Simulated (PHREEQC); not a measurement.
Solution (25 °C and 50 atm): 0.0015 mol MgCl2, 0.0011 mol Na2CO3 and 5.7e-05 mol NaCl per kg of water. Closed to the air; pH follows from the charge balance.

Equilibrium calculation in PHREEQC: Pitzer model, pitzer.dat.

Each row changes one thing in this solution. Precipitation was switched off in this run.

```csv
case,pH,ionic strength (mol/kgw),Mg+2 (mol/kgw),MgOH+ (mol/kgw),SI of Brucite (Mg(OH)2),SI of Halite (NaCl)
as made,10.39,0.00643,0.00121,3.55e-5,+0.60,-6.82
diluted 5-fold with water,10.05,0.00138,0.000282,4.29e-6,-0.64,[?]
diluted 100-fold with water,8.99,6.80e-5,1.50e-5,2.20e-8,-3.98,-10.76
Na2CO3 replaced by NaHCO3 at the same molality,8.11,0.00565,0.00149,2.32e-7,-3.86,-7.11
MgCl2 from 0.0015 to 0.003 mol/kgw,10.31,0.0104,0.00256,5.82e-5,+0.72,-6.55
temperature from 25 to 20 °C,[?],0.00647,0.00121,[?],+0.57,-6.81
MgCl2 from 0.0015 to 0.015 mol/kgw,10.00,0.0455,0.0143,0.000123,+0.72,-5.92
NaCl from 5.7e-05 to 1.14e-05 mol/kgw,10.39,0.00638,0.00121,3.56e-5,+0.60,-6.84
Na2CO3 left out,6.95,0.00456,0.00150,1.68e-8,-6.16,-8.41
```

Problem. What belongs in the gaps?

Solution. 
- diluted 5-fold with water, SI of Halite (NaCl): -8.19
- temperature from 25 to 20 °C, pH: 10.52
- temperature from 25 to 20 °C, MgOH+ (mol/kgw): 3.04e-5

Complexes and solids missing from the database can't appear. Some of these states are supersaturated (in Brucite, Magnesite (slow to form), for instance). Under pressure, the constants of complexes without a molar volume in the database are unreliable.
